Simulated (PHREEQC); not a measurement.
# Reverse-osmosis permeate: speciation

A made-up water analysis in mmol/kgw, 35 °C, pH 6.51, pe 12.3: Na 0.145; K 0.00707; Ca 0.0165; Mg 0.109; Cl 0.115; S(6) 0.0577; Alkalinity (meq/kgw) 0.157; Cd 0.000195; Ba 0.0027.

Valence states are taken as typed.

Computed with PHREEQC (ion-association model, phreeqc.dat).

Each row changes one thing in this solution. Precipitation was switched off in this run.

```tsv
case	HCO3- (mol/kgw)	CO2 (mol/kgw)	CO3-2 (mol/kgw)	MgOH+ (mol/kgw)	HSO4- (mol/kgw)	(CO2)2 (mol/kgw)	SI of Barite (BaSO4)	SI of Otavite (CdCO3)
as made	0.000157	9.64e-5	3.09e-8	2.78e-9	1.94e-9	2.33e-10	-0.17	-2.23
K from 0.00707 to 0.0212 mmol/kgw	0.000157	[?]	3.09e-8	2.78e-9	1.94e-9	2.33e-10	-0.17	-2.23
all concentrations times 2 at the same typed pH	0.000313	[?]	[?]	5.33e-9	3.66e-9	9.08e-10	+0.37	-1.66
pH from 6.51 to 7.01 at the same alkalinity	0.000156	3.04e-5	9.73e-8	8.80e-9	6.14e-10	[?]	-0.17	-1.73
pH from 6.51 to 6.01 at the same alkalinity	0.000158	0.000306	9.81e-9	[?]	6.14e-9	2.35e-9	-0.17	-2.73
```

Task: What belongs in the gaps?

Result: 
- K from 0.00707 to 0.0212 mmol/kgw, CO2 (mol/kgw): 9.63e-5
- all concentrations times 2 at the same typed pH, CO2 (mol/kgw): 0.000190
- all concentrations times 2 at the same typed pH, CO3-2 (mol/kgw): 6.36e-8
- pH from 6.51 to 7.01 at the same alkalinity, (CO2)2 (mol/kgw): 2.31e-11
- pH from 6.51 to 6.01 at the same alkalinity, MgOH+ (mol/kgw): 8.80e-10

Complexes and solids missing from the database can't appear. Some of these states are supersaturated (in Barite, for instance).
